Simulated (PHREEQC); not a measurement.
Part of a PHREEQC output (ion-association model, phreeqc.dat) (species under 1e-09 mol/kgw left out):

```
Initial solution 1.

-----------------------------Solution composition------------------------------

	Elements           Molality       Moles

	Cl                6.000e-01   6.000e-01
	Mg                7.200e-05   7.200e-05
	Na                9.800e-02   9.800e-02
	S(6)              4.907e-02   4.907e-02
	Sr                3.000e-01   3.000e-01

----------------------------Description of solution----------------------------

                                       pH  =   7.147      Charge balance
                                       pe  =   4.000
    Specific Conductance (µS/cm,   4°C)  = 27602
                        Density (g/cm³)  =   1.04716
                               Volume (L)  =   1.00703
                        Activity of water  =   0.983
                 Ionic strength (mol/kgw)  =   9.347e-01
                       Mass of water (kg)  =   1.000e+00
                 Total alkalinity (eq/kg)  =  -9.604e-17
                       Temperature (°C)  =   4.50
                  Electrical balance (eq)  =  -4.078e-14
 Percent error, 100*(Cat-|An|)/(Cat+|An|)  =  -0.00
                               Iterations  =   7
                                  Total H  = 1.110124e+02
                                  Total O  = 5.570250e+01

----------------------------Distribution of species----------------------------

                                               Log       Log       Log    mole V
   Species          Molality    Activity  Molality  Activity     Gamma  cm³/mol

   H+              9.502e-08   7.131e-08    -7.022    -7.147    -0.125      0.00
   OH-             4.136e-08   2.451e-08    -7.383    -7.611    -0.227     -3.83
   H2O             5.551e+01   9.827e-01     1.744    -0.008     0.000     18.02
Cl            6.000e-01
   Cl-             6.000e-01   3.725e-01    -0.222    -0.429    -0.207     17.72
Mg            7.200e-05
   Mg+2            6.486e-05   1.992e-05    -4.188    -4.701    -0.513    -19.67
   MgSO4           7.140e-06   8.855e-06    -5.146    -5.053     0.093      4.74
Na            9.800e-02
   Na+             9.644e-02   7.109e-02    -1.016    -1.148    -0.132     -1.59
   NaSO4-          1.557e-03   1.036e-03    -2.808    -2.985    -0.177     22.15
S(6)          4.907e-02
   SrSO4           2.737e-02   3.394e-02    -1.563    -1.469     0.093     23.15
   SO4-2           2.014e-02   3.343e-03    -1.696    -2.476    -0.780     13.04
   NaSO4-          1.557e-03   1.036e-03    -2.808    -2.985    -0.177     22.15
   MgSO4           7.140e-06   8.855e-06    -5.146    -5.053     0.093      4.74
   HSO4-           1.964e-08   1.544e-08    -7.707    -7.811    -0.104     38.85
Sr            3.000e-01
   Sr+2            2.726e-01   6.747e-02    -0.564    -1.171    -0.606    -16.16
   SrSO4           2.737e-02   3.394e-02    -1.563    -1.469     0.093     23.15
   SrOH+           7.311e-08   4.768e-08    -7.136    -7.322    -0.186     (0)

------------------------------Saturation indices-------------------------------

  Phase               SI** log IAP   log K(277 K,   1 atm)

  Celestite         2.91     -3.65   -6.55  SrSO4
  H2(g)           -22.32    -25.35   -3.03  H2
  H2O(g)           -2.08     -0.01    2.07  H2O
  Halite           -3.13     -1.58    1.55  NaCl
  O2(g)           -46.09    -48.80   -2.71  O2

**For a gas, SI = log10(fugacity). Fugacity = pressure * phi / 1 atm.
  For ideal gases, phi = 1.
```

Task: What share of the Na does its main species hold, and what mean charge does dissolved Na carry?

Result: Na+ holds 98 % of the Na; over all its species the charge per Na is 0.97.

Precipitation was switched off in this run. Examples of supersaturated solids here: Celestite. Others may be too. Ionic strength above about 0.7 mol/kgw puts this run outside the model's range. Constants without temperature data keep their 25 °C values here. Rows of some solids may be left out of the saturation table. The pe isn't typed and stays at its default of 4, so the indices of metals, sulfur and redox gases mean little. Solids whose constants lack an enthalpy keep their 25 °C log K in the table.
